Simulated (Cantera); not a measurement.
Feed: 1 mol CH3Cl, 0.67 mol Si, held at 1225 K and 1.00 bar.

These are equilibrium values from Cantera (NASA tables, ideal gas, pure condensed phases), not measurements of a reactor. Candidate condensed phases: C, C6H6, C7H8, C8H18, Si, SiC; 109 gas species. The tables' values for SiCl3 are old estimates; treat these amounts as uncertain. Kinetics and transport are ignored.

Base state: H2 0.696, HCl 0.211, SiCl4 0.0762, SiHCl3 0.00783, CH4 0.00636, SiCl3 0.00172, SiCl2 0.000306, SiH2Cl2 0.000108 (mole fractions); condensed: C(graphite) + SiC(s).

Problem. What changes in the equilibrium state with this change: CH3Cl replaced by CHF3?

Solution. 
```
species             before  after
----------------  --------  -----
SiF4                     0  0.504
H2                   0.696  0.254
HF                       0  0.241
HCl                  0.211      0
SiCl4               0.0762      0
SiHCl3             0.00783      0
SiCl3              0.00172      0
SiCl2             0.000306      0
SiH2Cl2           0.000108      0
C(graphite), mol     0.476  0.999
SiC(s), mol          0.512      0
```

Problem. What changes in the equilibrium state with this change: pressure from 1.00 bar to 53.0 mbar?

Solution. 
```csv
species,before,after
H2,0.696,0.606
HCl,0.211,0.349
SiCl4,0.0762,0.0395
CH4,0.00636,0.000256
SiH2Cl2,0.000108,1.55e-5
"C(graphite), mol",0.476,0.415
"SiC(s), mol",0.512,0.584
```

Problem. What changes in the equilibrium state with this change: pressure from 1.00 bar to 76.0 Pa?

Solution. 
```json
[
 {"species": "H2", "before": "0.696", "after": "0.511"},
 {"species": "HCl", "before": "0.211", "after": "0.483"},
 {"species": "SiCl4", "before": "0.0762", "after": "0.00292"},
 {"species": "CH4", "before": "0.00636", "after": "2.61e-6"},
 {"species": "SiH2Cl2", "before": "0.000108", "after": "4.26e-7"},
 {"species": "SiHCl3", "before": "0.00783", "after": "9.66e-5"},
 {"species": "SiCl2", "before": "0.000306", "after": "0.00218"},
 {"species": "SiCl3", "before": "0.00172", "after": "0.000897"},
 {"species": "C(graphite), mol", "before": "0.476", "after": "0.342"},
 {"species": "SiC(s), mol", "before": "0.512", "after": "0.658"}
]
```
